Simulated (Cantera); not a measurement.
Cantera run:

```python
import numpy as np
import cantera as ct

gas_names = """
    C CN CO CO2 C2 CCN CNC C2N2 C2O C3 C3O2 C4 C4N2 C5 N NCO NO NO2 NO3 N2 N2O O O2 O3 Si SiC SiC2 SiN
    SiO SiO2 Si2 Si2C Si2N Si3
""".split()
cond_names = """
    C(gr) Si(cr) Si(L) SiC(b) SiO2(Lqz) SiO2(hqz) SiO2(L) Si2N2O(s) Si3N4(a)
""".split()


def load(file, names, dense=False):
    # The tables refer to 1 bar. Condensed volumes are neglected.
    table = {s.name: s for s in ct.Species.list_from_file(file)}
    out = []
    for n in names:
        d = dict(table[n].input_data)
        d["thermo"] = dict(d["thermo"], **{"reference-pressure": 1e5})
        if dense:
            d["equation-of-state"] = {"model": "constant-volume", "density": "1e6 g/cm^3"}
        out.append(ct.Species.from_dict(d))
    return out


gas = ct.Solution(thermo="ideal-gas", species=load("nasa_gas.yaml", gas_names))
cond = {s.name: ct.Solution(thermo="fixed-stoichiometry", species=[s], name=s.name)
        for s in load("nasa_condensed.yaml", cond_names, dense=True)}
atoms = {
    'Si': {'Si': 1},
    'CO2': {'C': 1, 'O': 2},
    'N2': {'N': 2},
}
top_T = {'C(gr)': 4500, 'SiC(b)': 3050, 'Si2N2O(s)': 2100, 'Si3N4(a)': 2400}  # K; cautious upper limits of use, not melting points


def equilibrate(T, P, feed):
    n = {}
    for name, mol in feed.items():
        for a, k in atoms[name].items():
            n[a] = n.get(a, 0.0) + k * mol
    gas.TPX = T, P, n
    mass = sum(n.values()) * gas.mean_molecular_weight
    gas.equilibrate("TP")
    valid = [c for c in cond.values() if c.min_temp <= T <= top_T.get(c.name, c.max_temp)]
    mix = ct.Mixture([(gas, mass / gas.mean_molecular_weight)] + [(c, 0.0) for c in valid])
    mix.T, mix.P = T, P
    mix.equilibrate("TP", solver="vcs", rtol=1e-11, max_steps=5000)
    return mix


results = []
P = 1000  # Pa
for T in [925, 1000, 1075, 1150, 1225, 1300, 1375, 1450, 1525, 1600, 1675, 1750, 1825]:
    for m in [7.2, 9.9, 14, 19, 27, 37, 51, 72, 99, 140, 190]:
        feed = {'Si': 1, 'CO2': 0.76, 'N2': m}  # mol
        mix = equilibrate(T, P, feed)
        results.append((T, P, feed, dict(zip(mix.species_names, mix.species_moles))))

for T, P, feed, n in results:
    print(f"{T:7g} {feed['N2']:10.4g}  " + (" + ".join(c for c in cond_names if n.get(c, 0) > 1e-12) or "gas only"))
```

It prints:

```
    925        7.2  C(gr) + SiO2(hqz) + Si2N2O(s)
    925        9.9  C(gr) + SiO2(hqz) + Si2N2O(s)
    925         14  C(gr) + SiO2(hqz) + Si2N2O(s)
    925         19  C(gr) + SiO2(hqz) + Si2N2O(s)
    925         27  C(gr) + SiO2(hqz) + Si2N2O(s)
    925         37  C(gr) + SiO2(hqz) + Si2N2O(s)
    925         51  C(gr) + SiO2(hqz) + Si2N2O(s)
    925         72  C(gr) + SiO2(hqz) + Si2N2O(s)
    925         99  C(gr) + SiO2(hqz) + Si2N2O(s)
    925        140  C(gr) + SiO2(hqz) + Si2N2O(s)
    925        190  C(gr) + SiO2(hqz) + Si2N2O(s)
   1000        7.2  C(gr) + SiO2(hqz) + Si2N2O(s)
   1000        9.9  C(gr) + SiO2(hqz) + Si2N2O(s)
   1000         14  C(gr) + SiO2(hqz) + Si2N2O(s)
   1000         19  C(gr) + SiO2(hqz) + Si2N2O(s)
   1000         27  C(gr) + SiO2(hqz) + Si2N2O(s)
   1000         37  C(gr) + SiO2(hqz) + Si2N2O(s)
   1000         51  C(gr) + SiO2(hqz) + Si2N2O(s)
   1000         72  C(gr) + SiO2(hqz) + Si2N2O(s)
   1000         99  SiO2(hqz) + Si2N2O(s)
   1000        140  SiO2(hqz) + Si2N2O(s)
   1000        190  SiO2(hqz) + Si2N2O(s)
   1075        7.2  C(gr) + SiO2(hqz) + Si2N2O(s)
   1075        9.9  C(gr) + SiO2(hqz) + Si2N2O(s)
   1075         14  C(gr) + SiO2(hqz) + Si2N2O(s)
   1075         19  C(gr) + SiO2(hqz) + Si2N2O(s)
   1075         27  SiO2(hqz) + Si2N2O(s)
   1075         37  SiO2(hqz) + Si2N2O(s)
   1075         51  SiO2(hqz) + Si2N2O(s)
   1075         72  SiO2(hqz) + Si2N2O(s)
   1075         99  SiO2(hqz) + Si2N2O(s)
   1075        140  SiO2(hqz) + Si2N2O(s)
   1075        190  SiO2(hqz) + Si2N2O(s)
   1150        7.2  SiO2(hqz) + Si2N2O(s)
   1150        9.9  SiO2(hqz) + Si2N2O(s)
   1150         14  SiO2(hqz) + Si2N2O(s)
   1150         19  SiO2(hqz) + Si2N2O(s)
   1150         27  SiO2(hqz) + Si2N2O(s)
   1150         37  SiO2(hqz) + Si2N2O(s)
   1150         51  SiO2(hqz) + Si2N2O(s)
   1150         72  SiO2(hqz) + Si2N2O(s)
   1150         99  SiO2(hqz) + Si2N2O(s)
   1150        140  SiO2(hqz) + Si2N2O(s)
   1150        190  SiO2(hqz) + Si2N2O(s)
   1225        7.2  SiO2(hqz) + Si2N2O(s)
   1225        9.9  SiO2(hqz) + Si2N2O(s)
   1225         14  SiO2(hqz) + Si2N2O(s)
   1225         19  SiO2(hqz) + Si2N2O(s)
   1225         27  SiO2(hqz) + Si2N2O(s)
   1225         37  SiO2(hqz) + Si2N2O(s)
   1225         51  SiO2(hqz) + Si2N2O(s)
   1225         72  SiO2(hqz) + Si2N2O(s)
   1225         99  SiO2(hqz) + Si2N2O(s)
   1225        140  SiO2(hqz) + Si2N2O(s)
   1225        190  SiO2(hqz) + Si2N2O(s)
   1300        7.2  SiO2(hqz) + Si2N2O(s)
   1300        9.9  SiO2(hqz) + Si2N2O(s)
   1300         14  SiO2(hqz) + Si2N2O(s)
   1300         19  SiO2(hqz) + Si2N2O(s)
   1300         27  SiO2(hqz) + Si2N2O(s)
   1300         37  SiO2(hqz) + Si2N2O(s)
   1300         51  SiO2(hqz) + Si2N2O(s)
   1300         72  SiO2(hqz) + Si2N2O(s)
   1300         99  SiO2(hqz) + Si2N2O(s)
   1300        140  SiO2(hqz) + Si2N2O(s)
   1300        190  SiO2(hqz) + Si2N2O(s)
   1375        7.2  SiO2(hqz) + Si2N2O(s)
   1375        9.9  SiO2(hqz) + Si2N2O(s)
   1375         14  SiO2(hqz) + Si2N2O(s)
   1375         19  SiO2(hqz) + Si2N2O(s)
   1375         27  SiO2(hqz) + Si2N2O(s)
   1375         37  SiO2(hqz) + Si2N2O(s)
   1375         51  SiO2(hqz) + Si2N2O(s)
   1375         72  SiO2(hqz) + Si2N2O(s)
   1375         99  SiO2(hqz) + Si2N2O(s)
   1375        140  SiO2(hqz) + Si2N2O(s)
   1375        190  SiO2(hqz) + Si2N2O(s)
   1450        7.2  SiO2(hqz) + Si2N2O(s)
   1450        9.9  SiO2(hqz) + Si2N2O(s)
   1450         14  SiO2(hqz) + Si2N2O(s)
   1450         19  SiO2(hqz) + Si2N2O(s)
   1450         27  SiO2(hqz) + Si2N2O(s)
   1450         37  SiO2(hqz) + Si2N2O(s)
   1450         51  SiO2(hqz) + Si2N2O(s)
   1450         72  SiO2(hqz) + Si2N2O(s)
   1450         99  SiO2(hqz) + Si2N2O(s)
   1450        140  SiO2(hqz) + Si2N2O(s)
   1450        190  SiO2(hqz) + Si2N2O(s)
   1525        7.2  SiO2(hqz) + Si2N2O(s)
   1525        9.9  SiO2(hqz) + Si2N2O(s)
   1525         14  SiO2(hqz) + Si2N2O(s)
   1525         19  SiO2(hqz) + Si2N2O(s)
   1525         27  SiO2(hqz) + Si2N2O(s)
   1525         37  SiO2(hqz) + Si2N2O(s)
   1525         51  SiO2(hqz) + Si2N2O(s)
   1525         72  SiO2(hqz) + Si2N2O(s)
   1525         99  SiO2(hqz) + Si2N2O(s)
   1525        140  SiO2(hqz) + Si2N2O(s)
   1525        190  SiO2(hqz) + Si2N2O(s)
   1600        7.2  SiO2(hqz) + Si2N2O(s)
   1600        9.9  SiO2(hqz) + Si2N2O(s)
   1600         14  SiO2(hqz) + Si2N2O(s)
   1600         19  SiO2(hqz) + Si2N2O(s)
   1600         27  SiO2(hqz) + Si2N2O(s)
   1600         37  SiO2(hqz) + Si2N2O(s)
   1600         51  Si2N2O(s)
   1600         72  Si2N2O(s)
   1600         99  Si2N2O(s)
   1600        140  Si2N2O(s)
   1600        190  Si2N2O(s)
   1675        7.2  Si2N2O(s)
   1675        9.9  Si2N2O(s)
   1675         14  Si2N2O(s)
   1675         19  Si2N2O(s)
   1675         27  Si2N2O(s)
   1675         37  Si2N2O(s)
   1675         51  Si2N2O(s)
   1675         72  Si2N2O(s)
   1675         99  Si2N2O(s)
   1675        140  Si2N2O(s)
   1675        190  Si2N2O(s)
   1750        7.2  Si2N2O(s)
   1750        9.9  Si2N2O(s)
   1750         14  Si2N2O(s)
   1750         19  SiC(b) + Si2N2O(s)
   1750         27  SiC(b) + Si2N2O(s)
   1750         37  SiC(b) + Si2N2O(s)
   1750         51  SiC(b)
   1750         72  SiC(b)
   1750         99  SiC(b)
   1750        140  SiC(b)
   1750        190  SiC(b)
   1825        7.2  SiC(b)
   1825        9.9  SiC(b)
   1825         14  SiC(b)
   1825         19  SiC(b)
   1825         27  SiC(b)
   1825         37  SiC(b)
   1825         51  SiC(b)
   1825         72  SiC(b)
   1825         99  SiC(b)
   1825        140  SiC(b)
   1825        190  SiC(b)
```

These are equilibrium values from Cantera (NASA tables, ideal gas, pure condensed phases), not measurements of a reactor. N2 is the only nitrogen source here; it is nearly inert below about 1500 K, so the nitride shown seldom forms there in practice. Mutual solubility and eutectic melting of coexisting phases are not modelled. The tables hold silica as quartz up to 1696 K and as liquid above; real silica turns to tridymite and cristobalite and melts near 1996 K.
